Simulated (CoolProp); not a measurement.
A single-stage vapour-compression cycle with the fluid: evaporating at 283.15 K (dew point), condensing at 330.15 K (bubble point), superheat 2 K, subcooling 8 K, compressor efficiency 0.9, no pressure losses. The same conditions are run with several fluids, on thermodynamics alone (safety and materials aside).

Computed with CoolProp (reference Helmholtz-energy equation of state of each fluid (n-hexane: Thol 2019; propylene: Lemmon 2013; cyclopropane: Polt 1992; R245ca: Zhou 2016; R115: Lemmon 2016; diethyl ether: Thol 2014)). The equations of Platzer and Polt are older, rougher fits.

```csv
fluid,cooling COP,pressure ratio,discharge temperature (K),refrigerating effect (kJ/kg),volumetric capacity (kJ/m³)
n-hexane,4.78,[?],330.1,290,107
propylene,4.27,3.05,344.3,259,4190
cyclopropane,4.65,3.34,[?],[?],3120
R245ca,[?],[?],330.2,160,[?]
R115,3.80,[?],330.2,60.8,2780
diethyl ether,4.75,5.45,330.1,290,361
```

Q: Some entries are withheld; supply them.

A: 
- n-hexane, pressure ratio: 6.85
- cyclopropane, discharge temperature (K): 350.5
- cyclopropane, refrigerating effect (kJ/kg): 337
- R245ca, cooling COP: 4.70
- R245ca, pressure ratio: 5.55
- R245ca, volumetric capacity (kJ/m³): 502
- R115, pressure ratio: 3.24

The compression ends wet for: n-hexane; R245ca; R115; diethyl ether.
